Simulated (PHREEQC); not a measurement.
A solution holds 0.00105 mol AgF, 1.3e-06 mol Na2SiF6 and 0.00029 mol CuSO4 per kg of water, at 25 °C. Closed to the air; pH follows from the charge balance.

All values are PHREEQC results (ion-association model, wateq4f.dat), not measurements.

Give the saturation index SI = log(IAP/K) of Brochantite (Cu4(OH)6SO4), Chalcanthite (CuSO4:5H2O), Antlerite (Cu3(OH)4SO4), Tenorite (CuO), Cu(OH)2 (Cu(OH)2), SiO2(a) (SiO2), CuF2:2H2O (CuF2:2H2O), before anything precipitates. Which could form?

Brochantite -0.43; Chalcanthite -4.66; Antlerite -0.78; Tenorite -0.22; Cu(OH)2 -1.24; SiO2(a) -3.17; CuF2:2H2O -5.10. All of them are undersaturated. (pH 5.53.)

SiF6-2 is the database's only silicon fluoride.
